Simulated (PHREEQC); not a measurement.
Part of a PHREEQC output (ion-association model, phreeqc.dat) (species under 1e-09 mol/kgw left out):

```
Initial solution 1.

-----------------------------Solution composition------------------------------

	Elements           Molality       Moles

	Cu(2)             1.170e-01   1.170e-01
	N(5)              1.600e-02   1.600e-02
	S(6)              1.170e-01   1.170e-01

----------------------------Description of solution----------------------------

                                       pH  =   2.459      Charge balance
                                       pe  =   4.000
    Specific Conductance (µS/cm,  52°C)  = 19017
                        Density (g/cm³)  =   1.00540
                               Volume (L)  =   1.01420
                        Activity of water  =   0.997
                 Ionic strength (mol/kgw)  =   2.423e-01
                       Mass of water (kg)  =   1.000e+00
                 Total alkalinity (eq/kg)  =  -1.600e-02
                       Temperature (°C)  =  52.00
                  Electrical balance (eq)  =  -5.827e-13
 Percent error, 100*(Cat-|An|)/(Cat+|An|)  =  -0.00
                               Iterations  =   9
                                  Total H  = 1.110284e+02
                                  Total O  = 5.602222e+01

----------------------------Distribution of species----------------------------

                                               Log       Log       Log    mole V
   Species          Molality    Activity  Molality  Activity     Gamma  cm³/mol

   H+              4.443e-03   3.475e-03    -2.352    -2.459    -0.107      0.00
   H2O             5.551e+01   9.966e-01     1.744    -0.001     0.000     18.25
Cu(2)         1.170e-01
   Cu+2            6.236e-02   1.828e-02    -1.205    -1.738    -0.533    -26.02
   CuSO4           5.464e-02   5.777e-02    -1.263    -1.238     0.024     15.51
   CuOH+           7.572e-08   5.244e-08    -7.121    -7.280    -0.160     (0)
   Cu2(OH)2+2      5.013e-08   1.406e-08    -7.300    -7.852    -0.552     (0)
N(5)          1.600e-02
   NO3-            1.600e-02   1.064e-02    -1.796    -1.973    -0.177     31.76
S(6)          1.170e-01
   CuSO4           5.464e-02   5.777e-02    -1.263    -1.238     0.024     15.51
   SO4-2           5.081e-02   1.304e-02    -1.294    -1.885    -0.591     18.32
   HSO4-           1.156e-02   8.410e-03    -1.937    -2.075    -0.138     41.82

------------------------------Saturation indices-------------------------------

  Phase               SI** log IAP   log K(325 K,   1 atm)

  H2(g)           -13.04    -16.18   -3.14  H2
  H2O(g)           -0.87     -0.00    0.87  H2O
  O2(g)           -49.00    -52.04   -3.04  O2

**For a gas, SI = log10(fugacity). Fugacity = pressure * phi / 1 atm.
  For ideal gases, phi = 1.
```

### Question
What share of the S does its main species hold, and what mean charge does dissolved S carry?

### Answer
CuSO4 holds 47 % of the S; over all its species the charge per S is -0.97.

No solid was allowed to form. Away from 25 °C the constants follow the database's enthalpies or fits; those with neither stay at their 25 °C values. Rows of some solids may be left out of the saturation table. The pe isn't typed and stays at its default of 4, so the indices of metals, sulfur and redox gases mean little. Solids whose constants lack an enthalpy keep their 25 °C log K in the table.
